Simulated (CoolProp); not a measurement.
The fluid at 298.15 K and 3.42 MPa is throttled through a valve to 0.534 MPa with no heat exchange. The same conditions are run with several fluids, on thermodynamics alone (safety and materials aside).

Computed with CoolProp (reference Helmholtz-energy equation of state of each fluid (sulfur dioxide: Gao 2016; decamethyltetrasiloxane (MD2M): Thol 2017; 1,2-dichloroethane: Thol 2015; CF3OCH3 (HFE-143m): Akasaka 2012; ethanol: Schroeder 2014)).

Question: Rank sulfur dioxide, decamethyltetrasiloxane (MD2M), 1,2-dichloroethane, CF3OCH3 (HFE-143m), ethanol by temperature change (K), highest first.

Answer: decamethyltetrasiloxane (MD2M) (+1.3), 1,2-dichloroethane (+1.2), ethanol (+1.0), sulfur dioxide (+0.6), CF3OCH3 (HFE-143m) (-2.5)

```csv
fluid,final phase,final density (kg/m³)
sulfur dioxide,liquid,1370
decamethyltetrasiloxane (MD2M),liquid,848
"1,2-dichloroethane",liquid,1240
CF3OCH3 (HFE-143m),"two-phase, vapour fraction 0.022",575
ethanol,liquid,785
```
